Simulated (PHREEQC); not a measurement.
Make-up at 25 °C: 0.0016 mol HF, 0.0085 mol (CH3)4NF and 8.2e-06 mol H4SiO4 per kg of water. Closed to the air; pH follows from the charge balance.

All values are PHREEQC results (ion-association model, wateq4f.dat), not measurements.

### Question
Give the saturation index SI = log(IAP/K) of SiO2(a) (SiO2), Quartz (SiO2), Chalcedony (SiO2), before anything precipitates. Which could form?

### Answer
SiO2(a) -4.37; Quartz -3.10; Chalcedony -3.53. All of them are undersaturated. (pH 3.92.)

(CH3)4N+ isn't in the database: it is added as a free cation with an ion size of 4 Å. SiF6-2 is the database's only silicon fluoride.

A positive SI says that a solid can form, not how fast.
